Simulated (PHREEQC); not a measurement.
PHREEQC input (ion-association model, wateq4f.dat):

```
SOLUTION 1
  temp 20
  units mol/kgw
  pH 7 charge
  K 0.14
  Br 0.0012
  Li 0.0012
END
```

Output (species under 1e-12 mol/kgw left out):

```
Initial solution 1.

-----------------------------Solution composition------------------------------

	Elements           Molality       Moles

	Br                1.200e-03   1.200e-03
	K                 1.400e-01   1.400e-01
	Li                1.200e-03   1.200e-03

----------------------------Description of solution----------------------------

                                       pH  =  13.184      Charge balance
                                       pe  =   4.000
                        Activity of water  =   0.995
                 Ionic strength (mol/kgw)  =   1.412e-01
                       Mass of water (kg)  =   1.000e+00
                 Total alkalinity (eq/kg)  =   1.400e-01
                       Temperature (°C)  =  20.00
                  Electrical balance (eq)  =  -8.699e-14
 Percent error, 100*(Cat-|An|)/(Cat+|An|)  =  -0.00
                               Iterations  =  11
                                  Total H  = 1.111524e+02
                                  Total O  = 5.564622e+01

----------------------------Distribution of species----------------------------

                                               Log       Log       Log    mole V
   Species          Molality    Activity  Molality  Activity     Gamma  cm³/mol

   OH-             1.400e-01   1.031e-01    -0.854    -0.987    -0.133     (0)
   H2O             5.551e+01   9.952e-01     1.744    -0.002     0.000     18.05
Br            1.200e-03
   Br-             1.200e-03   9.172e-04    -2.921    -3.038    -0.117     (0)
K             1.400e-01
   K+              1.400e-01   1.036e-01    -0.854    -0.985    -0.131     (0)
Li            1.200e-03
   Li+             1.200e-03   9.330e-04    -2.921    -3.030    -0.109     (0)

------------------------------Saturation indices-------------------------------

  Phase               SI** log IAP   log K(293 K,   1 atm)

  H2(g)           -34.37    -37.50   -3.13  H2
  H2O(g)           -1.64     -0.00    1.64  H2O
  O2(g)           -16.18    -19.03   -2.85  O2

**For a gas, SI = log10(fugacity). Fugacity = pressure * phi / 1 atm.
  For ideal gases, phi = 1.
```

Precipitation was switched off in this run. Rows of some solids may be left out of the saturation table. The pe isn't typed and stays at its default of 4, so the indices of metals, sulfur and redox gases mean little.
